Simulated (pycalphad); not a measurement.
Source of the numbers: pycalphad with the COST 507 light-alloy database (1999); pressure 1 atm. The database dates from 1999; later assessments differ in places, in temperatures and in the compounds included. Kinetics are ignored, which matters at the lower temperatures.

Which phases does Al-55 at.% Mn hold at 1492 K, with what compositions and amounts?

LIQUID with 52.4 at.% Mn and HCP_A3 with 59.5 at.% Mn. The lever rule gives (55 − 52.4)/(59.5 − 52.4) = 0.37 of HCP_A3 and 0.63 of LIQUID.

Which phases does Al-39 at.% Mn hold at 500 K, with what compositions and amounts?

AL11MN4 with 26.7 at.% Mn and AL8MN5_D810 with 41.8 at.% Mn. The lever rule gives (39 − 26.7)/(41.8 − 26.7) = 0.82 of AL8MN5_D810 and 0.18 of AL11MN4.

Which phases does Al-11 at.% Mn hold at 755 K, with what compositions and amounts?

AL12MN with 7.7 at.% Mn and AL6MN with 14.3 at.% Mn. The lever rule gives (11 − 7.7)/(14.3 − 7.7) = 0.50 of AL6MN and 0.50 of AL12MN.

Which phases does Al-31 at.% Mn hold at 1237 K, with what compositions and amounts?

AL11MN4 with 26.7 at.% Mn and AL8MN5_D810 with 33.3 at.% Mn. The lever rule gives (31 − 26.7)/(33.3 − 26.7) = 0.65 of AL8MN5_D810 and 0.35 of AL11MN4.

Database names, with the compositions (at.%) that they take in these runs: AL8MN5_D810: Al 49-67 Mn 33-51; AL11MN4: Al 73 Mn 27; AL6MN: Al 86 Mn 14; AL12MN: Al 92 Mn 8. HCP_A3 is hcp. The hcp model here describes the intermediate ε phase of Al-Mn.
